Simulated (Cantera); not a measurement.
# Dilute partial oxidation

An isothermal, constant-pressure homogeneous reactor starts with C₂H₄ : O₂ : N₂ = 0.019 : 0.048 : 1 (molar parts), equivalence ratio 1.2, at 1575 K and 760 Torr.

Cantera simulation using GRI-Mech 3.0 (53 species, 325 reactions); the numbers are that mechanism's predictions, not measurements. GRI-Mech 3.0 was tuned for natural gas; its chemistry of ethylene as a main component is partial and can be far from experiment. The temperature is held fixed by assumption; the heat of reaction is taken as removed at once.

| t (s) | x C₂H₄ | x O₂ | x CH₄ | x NO | x N₂O |
|---|---|---|---|---|---|
| 0.000100 | 0.000248 | 0.0153 | 0.000216 | 2.98e-6 | 2.31e-8 |
| 0.000215 | <1e-12 | 0.00540 | <1e-12 | 1.36e-5 | 6.62e-8 |
| 0.000464 | <1e-12 | 0.00283 | <1e-12 | 2.00e-5 | 4.49e-8 |
| 0.00100 | <1e-12 | 0.00131 | <1e-12 | 2.44e-5 | 3.19e-8 |
| 0.00215 | <1e-12 | 0.000423 | <1e-12 | 2.62e-5 | 1.87e-8 |
| 0.00464 | <1e-12 | 9.22e-5 | <1e-12 | 2.67e-5 | 8.88e-9 |
| 0.0100 | <1e-12 | 1.64e-5 | <1e-12 | 2.66e-5 | 4.29e-9 |
| 0.0215 | <1e-12 | 2.81e-6 | <1e-12 | 2.64e-5 | 3.51e-9 |
| 0.0464 | <1e-12 | 4.87e-7 | <1e-12 | 2.59e-5 | 5.17e-9 |
| 0.100 | <1e-12 | 8.39e-8 | <1e-12 | 2.52e-5 | 7.44e-9 |
| 0.215 | <1e-12 | 1.52e-8 | <1e-12 | 2.44e-5 | 7.67e-9 |
| 0.464 | <1e-12 | 3.46e-9 | <1e-12 | 2.33e-5 | 5.87e-9 |
| 1.00 | <1e-12 | 1.42e-9 | <1e-12 | 2.18e-5 | 4.35e-9 |
x: mole fraction; the columns are a selection and need not sum to one.

Equilibrium at this temperature and pressure: C₂H₄ <1e-12, O₂ 8.46e-10, CH₄ <1e-12, NO 1.20e-7, N₂O 7.89e-12 (gas phase only).
